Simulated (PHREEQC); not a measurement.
PHREEQC input (ion-association model, phreeqc.dat):

```
SOLUTION 1
  temp 25
  pressure 100
  units mol/kgw
  pH 7 charge
  Cl 0.026
  S(6) 0.16
  Mn(2) 0.16
END
```

Output (species under 1e-08 mol/kgw left out):

```
Initial solution 1.

-----------------------------Solution composition------------------------------

	Elements           Molality       Moles

	Cl                2.600e-02   2.600e-02
	Mn(2)             1.600e-01   1.600e-01
	S(6)              1.600e-01   1.600e-01

----------------------------Description of solution----------------------------

                                       pH  =   2.124      Charge balance
                                       pe  =   4.000
    Specific Conductance (µS/cm,  25°C)  = 16411
                        Density (g/cm³)  =   1.02416
                               Volume (L)  =   1.00092
                        Activity of water  =   0.995
                 Ionic strength (mol/kgw)  =   3.598e-01
                       Mass of water (kg)  =   1.000e+00
                 Total alkalinity (eq/kg)  =  -2.600e-02
                       Temperature (°C)  =  25.00
                           Pressure (atm)  = 100.00
                  Electrical balance (eq)  =  -9.184e-14
 Percent error, 100*(Cat-|An|)/(Cat+|An|)  =  -0.00
                               Iterations  =  10
                                  Total H  = 1.110384e+02
                                  Total O  = 5.614622e+01

----------------------------Distribution of species----------------------------

                                               Log       Log       Log    mole V
   Species          Molality    Activity  Molality  Activity     Gamma  cm³/mol

   H+              9.688e-03   7.524e-03    -2.014    -2.124    -0.110      0.00
   H2O             5.551e+01   9.951e-01     1.744    -0.002     0.000     17.99
Cl            2.600e-02
   Cl-             2.363e-02   1.592e-02    -1.627    -1.798    -0.171     18.64
   MnCl+           2.354e-03   1.654e-03    -2.628    -2.781    -0.153     -2.30
   MnCl2           7.987e-06   8.677e-06    -5.098    -5.062     0.036     85.89
   MnCl3-          6.895e-08   4.844e-08    -7.161    -7.315    -0.153     44.92
Mn(2)         1.600e-01
   Mn+2            9.042e-02   2.501e-02    -1.044    -1.602    -0.558    -16.24
   MnSO4           6.722e-02   7.302e-02    -1.173    -1.137     0.036     22.88
   MnCl+           2.354e-03   1.654e-03    -2.628    -2.781    -0.153     -2.30
   MnCl2           7.987e-06   8.677e-06    -5.098    -5.062     0.036     85.89
   MnCl3-          6.895e-08   4.844e-08    -7.161    -7.315    -0.153     44.92
S(6)          1.600e-01
   SO4-2           7.647e-02   1.801e-02    -1.116    -1.744    -0.628     16.16
   MnSO4           6.722e-02   7.302e-02    -1.173    -1.137     0.036     22.88
   HSO4-           1.631e-02   1.194e-02    -1.787    -1.923    -0.136     40.55

------------------------------Saturation indices-------------------------------

  Phase               SI** log IAP   log K(298 K, 100 atm)

  H2(g)           -12.30    -15.45   -3.15  H2
  H2O(g)           -1.47     -0.00    1.47  H2O
  Hausmannite     -40.81     20.17   60.99  Mn3O4
  Manganite       -16.54      8.76   25.31  MnOOH
  O2(g)           -58.63    -61.58   -2.95  O2
  Pyrochroite     -12.52      2.64   15.17  Mn(OH)2
  Pyrolusite      -26.43     14.89   41.31  MnO2:H2O

**For a gas, SI = log10(fugacity). Fugacity = pressure * phi / 1 atm.
  For ideal gases, phi = 1.
```

No solid was allowed to form. Complexes and solids missing from the database can't appear. Under pressure, the constants of complexes without a molar volume in the database are unreliable. Rows of some solids may be left out of the saturation table. The pe isn't typed and stays at its default of 4, so the indices of metals, sulfur and redox gases mean little. Solids without a molar volume get a wrong pressure term in the table.
